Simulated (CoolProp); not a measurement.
A simple Rankine cycle with R1234yf: condensing at 301.15 K, boiler at 2.57 MPa, turbine inlet 394.1 K, turbine efficiency 0.6, pump efficiency 0.8, no recuperator. Each further row changes one setting.

The numbers come from the reference Helmholtz-energy equation of state, Lemmon 2022 in CoolProp.

```json
[
 {"case": "as stated", "thermal efficiency (%)": "[?]", "net work (kJ/kg)": "[?]", "heat in (kJ/kg)": "220", "turbine exit temperature (K)": "360.2", "volume ratio over the turbine": "[?]"},
 {"case": "condensing temperature 293.15 K", "thermal efficiency (%)": "[?]", "net work (kJ/kg)": "17.8", "heat in (kJ/kg)": "[?]", "turbine exit temperature (K)": "355.6", "volume ratio over the turbine": "4.80"},
 {"case": "boiler pressure 1.8 MPa", "thermal efficiency (%)": "5.1", "net work (kJ/kg)": "[?]", "heat in (kJ/kg)": "230", "turbine exit temperature (K)": "372.5", "volume ratio over the turbine": "2.52"},
 {"case": "turbine efficiency 0.5", "thermal efficiency (%)": "5.4", "net work (kJ/kg)": "[?]", "heat in (kJ/kg)": "220", "turbine exit temperature (K)": "362.9", "volume ratio over the turbine": "3.85"}
]
```

### Question
Fill in the missing entries.

### Answer

- as stated, thermal efficiency (%): 6.7
- as stated, net work (kJ/kg): 14.8
- as stated, volume ratio over the turbine: 3.81
- condensing temperature 293.15 K, thermal efficiency (%): 7.7
- condensing temperature 293.15 K, heat in (kJ/kg): 231
- boiler pressure 1.8 MPa, net work (kJ/kg): 11.7
- turbine efficiency 0.5, net work (kJ/kg): 11.9
